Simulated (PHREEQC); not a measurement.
PHREEQC input (ion-association model, phreeqc.dat):

```
SOLUTION 1
  temp 75
  units mol/kgw
  pH 7 charge
  N(5) 0.117
  Pb 0.0585
  Cl 0.0076
  Zn 0.0038
END
```

Output:

```
Initial solution 1.

-----------------------------Solution composition------------------------------

	Elements           Molality       Moles

	Cl                7.600e-03   7.600e-03
	N(5)              1.170e-01   1.170e-01
	Pb                5.850e-02   5.850e-02
	Zn                3.800e-03   3.800e-03

----------------------------Description of solution----------------------------

                                       pH  =   4.510      Charge balance
                                       pe  =   4.000
    Specific Conductance (µS/cm,  75°C)  = 22616
                        Density (g/cm³)  =   0.99163
                               Volume (L)  =   1.02850
                        Activity of water  =   0.997
                 Ionic strength (mol/kgw)  =   1.462e-01
                       Mass of water (kg)  =   1.000e+00
                 Total alkalinity (eq/kg)  =  -3.519e-15
                       Temperature (°C)  =  75.00
                  Electrical balance (eq)  =  -2.795e-14
 Percent error, 100*(Cat-|An|)/(Cat+|An|)  =  -0.00
                               Iterations  =  12
                                  Total H  = 1.110125e+02
                                  Total O  = 5.585726e+01

----------------------------Distribution of species----------------------------

                                               Log       Log       Log    mole V
   Species          Molality    Activity  Molality  Activity     Gamma  cm³/mol

   H+              3.887e-05   3.088e-05    -4.410    -4.510    -0.100      0.00
   OH-             9.334e-09   6.627e-09    -8.030    -8.179    -0.149     -3.74
   H2O             5.551e+01   9.972e-01     1.744    -0.001     0.000     18.48
Cl            7.600e-03
   PbCl+           4.210e-03   3.111e-03    -2.376    -2.507    -0.131      9.22
   Cl-             3.314e-03   2.376e-03    -2.480    -2.624    -0.145     18.08
   ZnCl+           6.537e-05   4.709e-05    -4.185    -4.327    -0.142     14.05
   PbCl2           5.090e-06   5.264e-06    -5.293    -5.279     0.015     37.36
   ZnCl2           1.346e-07   1.392e-07    -6.871    -6.856     0.015     45.04
   PbCl3-          1.751e-08   1.294e-08    -7.757    -7.888    -0.131     69.45
   ZnOHCl          2.738e-09   2.831e-09    -8.563    -8.548     0.015     (0)
   ZnCl3-          6.657e-10   4.796e-10    -9.177    -9.319    -0.142     18.21
   PbCl4-2         6.862e-11   2.046e-11   -10.164   -10.689    -0.526    106.36
   ZnCl4-2         2.686e-12   8.018e-13   -11.571   -12.096    -0.525    149.95
H(0)          8.524e-21
   H2              4.262e-21   4.408e-21   -20.370   -20.356     0.015     28.58
N(5)          1.170e-01
   NO3-            1.009e-01   7.053e-02    -0.996    -1.152    -0.156     32.46
   PbNO3+          1.606e-02   1.187e-02    -1.794    -1.926    -0.131     (0)
O(0)          2.718e-38
   O2              1.359e-38   1.406e-38   -37.867   -37.852     0.015     32.99
Pb            5.850e-02
   Pb+2            3.816e-02   1.138e-02    -1.418    -1.944    -0.526    -15.35
   PbNO3+          1.606e-02   1.187e-02    -1.794    -1.926    -0.131     (0)
   PbCl+           4.210e-03   3.111e-03    -2.376    -2.507    -0.131      9.22
   Pb2OH+3         2.777e-05   1.824e-06    -4.556    -5.739    -1.183     (0)
   PbOH+           9.693e-06   7.163e-06    -5.014    -5.145    -0.131     (0)
   PbCl2           5.090e-06   5.264e-06    -5.293    -5.279     0.015     37.36
   PbCl3-          1.751e-08   1.294e-08    -7.757    -7.888    -0.131     69.45
   Pb3(OH)4+2      4.360e-09   1.300e-09    -8.361    -8.886    -0.526     (0)
   Pb(OH)2         8.700e-11   8.998e-11   -10.060   -10.046     0.015     (0)
   PbCl4-2         6.862e-11   2.046e-11   -10.164   -10.689    -0.526    106.36
   Pb(OH)3-        4.514e-17   3.336e-17   -16.345   -16.477    -0.131     (0)
   Pb(OH)4-2       8.276e-24   2.468e-24   -23.082   -23.608    -0.526     (0)
Zn            3.800e-03
   Zn+2            3.733e-03   1.115e-03    -2.428    -2.953    -0.525    -27.07
   ZnCl+           6.537e-05   4.709e-05    -4.185    -4.327    -0.142     14.05
   ZnOH+           1.375e-06   1.016e-06    -5.862    -5.993    -0.131     (0)
   ZnCl2           1.346e-07   1.392e-07    -6.871    -6.856     0.015     45.04
   ZnOHCl          2.738e-09   2.831e-09    -8.563    -8.548     0.015     (0)
   ZnCl3-          6.657e-10   4.796e-10    -9.177    -9.319    -0.142     18.21
   Zn(OH)2         1.415e-11   1.463e-11   -10.849   -10.835     0.015     (0)
   ZnCl4-2         2.686e-12   8.018e-13   -11.571   -12.096    -0.525    149.95
   Zn(OH)3-        2.022e-18   1.494e-18   -17.694   -17.826    -0.131     (0)
   Zn(OH)4-2       2.564e-26   7.645e-27   -25.591   -26.117    -0.526     (0)

------------------------------Saturation indices-------------------------------

  Phase               SI** log IAP   log K(348 K,   1 atm)

  H2(g)           -17.22    -20.36   -3.13  H2
  H2O(g)           -0.42     -0.00    0.42  H2O
  O2(g)           -34.75    -37.85   -3.10  O2
  Pb(OH)2           0.40      7.07    6.68  Pb(OH)2
  Zn(OH)2(e)       -5.43      6.07   11.50  Zn(OH)2

**For a gas, SI = log10(fugacity). Fugacity = pressure * phi / 1 atm.
  For ideal gases, phi = 1.
```

No solid was allowed to form. Saturation is exceeded, for instance for Pb(OH)2; the values hold only as long as no solid forms. Complexes and solids missing from the database can't appear. Constants without temperature data keep their 25 °C values here. Rows of some solids may be left out of the saturation table. The pe isn't typed and stays at its default of 4, so the indices of metals, sulfur and redox gases mean little. The printed conductance leaves out ions that have no diffusion coefficient in the database. Solids whose constants lack an enthalpy keep their 25 °C log K in the table.
